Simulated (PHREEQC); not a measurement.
PHREEQC input (ion-association model, wateq4f.dat):

```
SOLUTION_MASTER_SPECIES
  Tma  Tma+  0  Tma  74.145  # tetramethylammonium, taken as a free cation
SOLUTION_SPECIES
  Tma+ = Tma+
    -log_k 0
    -gamma 4.0 0
SOLUTION 1
  temp 25
  units mmol/kgw
  pH 7 charge
  Cs 45
  C(4) 7.2
  Cl 0.049
  Tma 0.049
END
```

Output (species under 1e-12 mol/kgw left out):

```
Initial solution 1.

-----------------------------Solution composition------------------------------

	Elements           Molality       Moles

	C(4)              7.200e-03   7.200e-03
	Cl                4.900e-05   4.900e-05
	Cs                4.500e-02   4.500e-02
	Tma               4.900e-05   4.900e-05

----------------------------Description of solution----------------------------

                                       pH  =  12.394      Charge balance
                                       pe  =   4.000
                        Activity of water  =   0.999
                 Ionic strength (mol/kgw)  =   5.221e-02
                       Mass of water (kg)  =   1.000e+00
                 Total alkalinity (eq/kg)  =   4.500e-02
                       Total CO2 (mol/kg)  =   7.200e-03
                       Temperature (°C)  =  25.00
                  Electrical balance (eq)  =  -1.029e-14
 Percent error, 100*(Cat-|An|)/(Cat+|An|)  =  -0.00
                               Iterations  =   9
                                  Total H  = 1.110431e+02
                                  Total O  = 5.555845e+01

----------------------------Distribution of species----------------------------

                                               Log       Log       Log    mole V
   Species          Molality    Activity  Molality  Activity     Gamma  cm³/mol

   OH-             3.063e-02   2.477e-02    -1.514    -1.606    -0.092     (0)
   H2O             5.551e+01   9.986e-01     1.744    -0.001     0.000     18.07
C(4)          7.200e-03
   CO3-2           7.165e-03   3.338e-03    -2.145    -2.476    -0.332     (0)
   HCO3-           3.477e-05   2.873e-05    -4.459    -4.542    -0.083     (0)
   CO2             2.579e-11   2.610e-11   -10.589   -10.583     0.005     (0)
Cl            4.900e-05
   Cl-             4.900e-05   3.969e-05    -4.310    -4.401    -0.092     (0)
Cs            4.500e-02
   Cs+             4.500e-02   3.684e-02    -1.347    -1.434    -0.087     (0)
Tma           4.900e-05
   Tma+            4.900e-05   3.986e-05    -4.310    -4.399    -0.090     (0)

------------------------------Saturation indices-------------------------------

  Phase               SI** log IAP   log K(298 K,   1 atm)

  CO2(g)           -9.12    -10.58   -1.47  CO2
  H2(g)           -32.79    -35.94   -3.15  H2
  H2O(g)           -1.51     -0.00    1.51  H2O
  O2(g)           -17.61    -20.50   -2.89  O2

**For a gas, SI = log10(fugacity). Fugacity = pressure * phi / 1 atm.
  For ideal gases, phi = 1.
```

This is a speciation only: nothing precipitates in the calculation. Species that the database lacks are ignored. (CH3)4N+ isn't in the database: it is added as a free cation with an ion size of 4 Å. Rows of some solids may be left out of the saturation table. The pe isn't typed and stays at its default of 4, so the indices of metals, sulfur and redox gases mean little.
